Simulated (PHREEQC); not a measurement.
Predominance of Cu at 10 °C: total Cu 0.0009 mol/kgw, Br 0.00018, in an inert sodium salt; pH is set by adding NaOH or an inert acid, and the ionic strength runs from 0.0050 to 0.13 mol/kgw over the map. No CO2 enters from the air. The second axis is pe, inside the stability field of water, with full redox equilibrium. The run lets Tenorite, CuMetal, Cuprite, CuBr precipitate or redissolve, and no other solid.  Each point names the form that holds most of the Cu.

Equilibrium calculation in PHREEQC: ion-association model, wateq4f.dat.

Question: Which form predominates at each of these points? (1) pH 9, pe 5 (Eh 0.28 V); (2) pH 9, pe 1 (Eh 0.06 V); (3) pH 12, pe 1 (Eh 0.06 V); (4) pH 3, pe 17 (Eh 0.96 V); (5) pH 4, pe -1 (Eh -0.06 V); (6) pH 12, pe -2 (Eh -0.11 V).

Answer: (1) Tenorite (solid); (2) Cuprite (solid); (3) Tenorite (solid); (4) Cu+2; (5) CuMetal (solid); (6) Cuprite (solid).

Phases and species missing from the database can't appear, and slow reactions may keep a real system off this map. Away from 25 °C the constants follow the database's enthalpies or fits; those with neither stay at their 25 °C values. Bromine and chlorine redox is not in the database.
